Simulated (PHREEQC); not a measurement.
Consider water at 95 °C with 90 mmol/kgw LiOH and 0.11 mmol/kgw H3BO3. Closed to the air; pH follows from the charge balance.

Computed with PHREEQC (ion-association model, wateq4f.dat).

```json
[
 {"quantity": "pH", "before": "11.17", "after": "6.10"},
 {"quantity": "ionic strength (mol/kgw)", "before": "0.0900", "after": "7.94e-7"},
 {"quantity": "H3BO3 (mol/kgw)", "before": "3.24e-7", "after": "0.000110"}
]
```

Name the change that produced these shifts.
(A) 0.0029 mol/kgw H3AsO3 added
(B) 0.0047 mol/kgw CdCl2 added
(C) LiOH left out
(D) H3BO3 from 0.00011 to 0.000121 mol/kgw
(E) H3BO3 from 0.00011 to 0.00055 mol/kgw

C, LiOH left out

Precipitation was switched off in this run. Constants without temperature data keep their 25 °C values here.
